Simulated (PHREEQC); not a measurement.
PHREEQC input (Pitzer model, pitzer.dat):

```
SOLUTION 1
  temp 80
  units mol/kgw
  pH 7 charge
  K 1.65
  Cl 0.35
  Si 0.00066
END
```

Output (species under 1e-10 mol/kgw left out):

```
Initial solution 1.

-----------------------------Solution composition------------------------------

	Elements           Molality       Moles

	Cl                3.500e-01   3.500e-01
	K                 1.650e+00   1.650e+00
	Si                6.600e-04   6.600e-04

----------------------------Description of solution----------------------------

                                       pH  =  12.642      Charge balance
                                       pe  =   4.000
    Specific Conductance (µS/cm,  80°C)  = 537533
                        Density (g/cm³)  =   1.04383
                               Volume (L)  =   1.05292
                        Activity of water  =   0.942
                 Ionic strength (mol/kgw)  =   1.651e+00
                       Mass of water (kg)  =   1.000e+00
                 Total alkalinity (eq/kg)  =   1.300e+00
                       Temperature (°C)  =  80.00
                  Electrical balance (eq)  =  -4.356e-11
 Percent error, 100*(Cat-|An|)/(Cat+|An|)  =  -0.00
                               Iterations  =  21
                         Gamma iterations  =   5
                      Osmotic coefficient  =   1.00031
                         Density of water  =   0.97179
                                  Total H  = 1.123124e+02
                                  Total O  = 5.680754e+01

----------------------------Distribution of species----------------------------

                                                    MacInnes  MacInnes
                                MacInnes       Log       Log       Log    mole V
   Species          Molality    Activity  Molality  Activity     Gamma  cm³/mol

   OH-             1.299e+00   1.066e+00     0.114     0.028    -0.086     -0.84
   H2O             5.551e+01   9.423e-01     1.744    -0.026     0.000     18.54
Cl            3.500e-01
   Cl-             3.500e-01   2.009e-01    -0.456    -0.697    -0.241     19.09
K             1.650e+00
   K+              1.650e+00   1.000e+00     0.217     0.000    -0.217     11.09
Si            6.600e-04
   H2SiO4-2        6.533e-04   1.156e-05    -3.185    -4.937    -1.752     (0)
   H3SiO4-         6.668e-06   2.903e-06    -5.176    -5.537    -0.361     29.37
   H4SiO4          1.035e-09   1.132e-09    -8.985    -8.946     0.039     49.37

------------------------------Saturation indices-------------------------------

  Phase               SI** log IAP   log K(353 K,   1 atm)

  Chalcedony       -5.88     -8.89   -3.01  SiO2
  H2O(g)           -0.36     -0.03    0.33  H2O
  Quartz           -5.60     -8.89   -3.30  SiO2
  SiO2(a)          -6.62     -8.89   -2.28  SiO2
  Sylvite          -1.97     -0.70    1.27  KCl

**For a gas, SI = log10(fugacity). Fugacity = pressure * phi / 1 atm.
  For ideal gases, phi = 1.
```

No solid was allowed to form. In brines, pH and single-ion activities rest on the MacInnes convention. Away from 25 °C the constants follow the database's enthalpies or fits; those with neither stay at their 25 °C values. Rows of some solids may be left out of the saturation table. The pe isn't typed and stays at its default of 4, so the indices of metals, sulfur and redox gases mean little. Solids whose constants lack an enthalpy keep their 25 °C log K in the table.
